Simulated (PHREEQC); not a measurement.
Solution (69 °C): 0.0082 mol HF, 0.0029 mol NaF, 0.00099 mol H2SiF6 and 0.0019 mol H3PO4 per kg of water. Closed to the air; pH follows from the charge balance.

Model: ion-association model, phreeqc.dat, run in PHREEQC.

Question: Give the saturation index SI = log(IAP/K) of Quartz (SiO2), SiO2(a) (SiO2), Chalcedony (SiO2), before anything precipitates. Which could form?

Answer: Quartz -0.59; SiO2(a) -1.61; Chalcedony -0.90. All of them are undersaturated. (pH 2.73.)

Away from 25 °C the constants follow the database's enthalpies or fits; those with neither stay at their 25 °C values. SiF6-2 is the database's only silicon fluoride.

A positive SI says that a solid can form, not how fast.
